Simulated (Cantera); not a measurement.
Cantera run:

```python
import numpy as np
import cantera as ct

gas_names = """
    C CCL CCL2 CCL3 CCL4 CH CHCL CHCL3 CH2 CH2CL2 CH3 CH3CL CH4 C2 C2CL2 C2CL4 C2CL6 C2H C2HCL
    C2H2,acetylene C2H2,vinylidene C2H3,vinyl C2H4 C2H5 C2H6 C3 C3H3,propargyl C3H4,allene C3H4,propyne
    C3H4,cyclo- C3H5,allyl C3H6,propylene C3H6,cyclo- C3H7,n-propyl C3H7,i-propyl C3H8 C4 C4H2
    C4H4,1,3-cyclo- C4H6,butadiene C4H6,2-butyne C4H6,cyclo- C4H8,1-butene C4H8,cis2-buten
    C4H8,tr2-butene C4H8,isobutene C4H8,cyclo- C4H9,n-butyl C4H9,i-butyl C4H9,s-butyl C4H9,t-butyl
    C4H10,isobutane C4H10,n-butane C5 C5H6,1,3cyclo- C5H8,cyclo- C5H10,1-pentene C5H10,cyclo-
    C5H11,pentyl C5H11,t-pentyl C5H12,n-pentane C5H12,i-pentane CH3C(CH3)2CH3 C6H2 C6H5,phenyl C6H6
    C6H10,cyclo- C6H12,1-hexene C6H12,cyclo- C6H13,n-hexyl C7H7,benzyl C7H8 C7H14,1-heptene
    C7H15,n-heptyl C7H16,n-heptane C8H8,styrene C8H10,ethylbenz C8H16,1-octene C8H17,n-octyl
    C8H18,isooctane C8H18,n-octane C9H19,n-nonyl C10H8,naphthale C10H21,n-decyl C12H9,o-bipheny
    C12H10,bipheny CL CL2 H HCL H2 Si SiC SiC2 SiC4H12 SiCL SiCL2 SiCL3 SiCL4 SiH SiHCL3 SiH2 SiH2CL2
    SiH3 SiH3CL SiH4 Si2 Si2C Si3
""".split()
cond_names = """
    C(gr) C6H6(L) C7H8(L) C8H18(L),n-octa Si(cr) Si(L) SiC(b)
""".split()


def load(file, names, dense=False):
    # The tables refer to 1 bar. Condensed volumes are neglected.
    table = {s.name: s for s in ct.Species.list_from_file(file)}
    out = []
    for n in names:
        d = dict(table[n].input_data)
        d["thermo"] = dict(d["thermo"], **{"reference-pressure": 1e5})
        if dense:
            d["equation-of-state"] = {"model": "constant-volume", "density": "1e6 g/cm^3"}
        out.append(ct.Species.from_dict(d))
    return out


gas = ct.Solution(thermo="ideal-gas", species=load("nasa_gas.yaml", gas_names))
cond = {s.name: ct.Solution(thermo="fixed-stoichiometry", species=[s], name=s.name)
        for s in load("nasa_condensed.yaml", cond_names, dense=True)}
atoms = {
    'CH3SiCl3': {'C': 1, 'H': 3, 'Si': 1, 'CL': 3},
    'C2H2': {'C': 2, 'H': 2},
    'H2': {'H': 2},
}
top_T = {'C(gr)': 4500, 'SiC(b)': 3050}  # K; cautious upper limits of use, not melting points


def equilibrate(T, P, feed):
    n = {}
    for name, mol in feed.items():
        for a, k in atoms[name].items():
            n[a] = n.get(a, 0.0) + k * mol
    gas.TPX = T, P, n
    mass = sum(n.values()) * gas.mean_molecular_weight
    gas.equilibrate("TP")
    valid = [c for c in cond.values() if c.min_temp <= T <= top_T.get(c.name, c.max_temp)]
    mix = ct.Mixture([(gas, mass / gas.mean_molecular_weight)] + [(c, 0.0) for c in valid])
    mix.T, mix.P = T, P
    mix.equilibrate("TP", solver="vcs", rtol=1e-11, max_steps=5000)
    return mix


results = []
feed = {'CH3SiCl3': 1, 'C2H2': 0.39, 'H2': 120}  # mol
T = 2250  # K
for P in [100, 400, 1600, 6300, 25000, 100000]:
    mix = equilibrate(T, P, feed)
    results.append((T, P, feed, dict(zip(mix.species_names, mix.species_moles))))

top = {s: max(r[3][s] / sum(r[3][g] for g in gas_names) for r in results) for s in gas_names}
cols = sorted((s for s in top if top[s] > 0.001), key=lambda s: -top[s])[:8]
seen = [c for c in cond_names if any(r[3].get(c, 0) > 1e-12 for r in results)]
print("log10 of partial pressures in bar; condensed amounts in mol")
print(f"{'P/Pa':>10s}" + "".join(f"{s[:9]:>10s}" for s in cols + seen))
for T, P, feed, n in results:
    ng = sum(n[g] for g in gas_names)
    print(f"{P:10.4g}" + "".join(f"{np.log10(max(n[s] / ng * P / 1e5, 1e-99)):10.3f}" for s in cols)
          + "".join(f"{n.get(c, 0):10.4g}" for c in seen))
```

Output:

```
log10 of partial pressures in bar; condensed amounts in mol
      P/Pa        H2         H       HCL        Si        CL C2H2,acet     C(gr)    SiC(b)
       100    -3.117    -3.688    -4.744    -5.202    -5.455    -5.592    0.8499         0
       400    -2.464    -3.361    -4.082    -4.600    -5.119    -4.940    0.8056         0
      1600    -1.836    -3.047    -3.451    -4.132    -4.803    -4.311    0.6263    0.1911
      6300    -1.226    -2.742    -2.837    -4.132    -4.494    -3.702    0.1679    0.7701
   2.5e+04    -0.621    -2.440    -2.230    -4.132    -4.189    -3.096   0.03932      0.92
     1e+05    -0.015    -2.137    -1.623    -4.127    -3.885    -2.501         0    0.9599
```

These are equilibrium values from Cantera (NASA tables, ideal gas, pure condensed phases), not measurements of a reactor. The feed counts by its element totals alone. The tables' values for SiCl are old estimates; treat these amounts as uncertain. Gases not in the tables: Si2H6 and higher silanes.
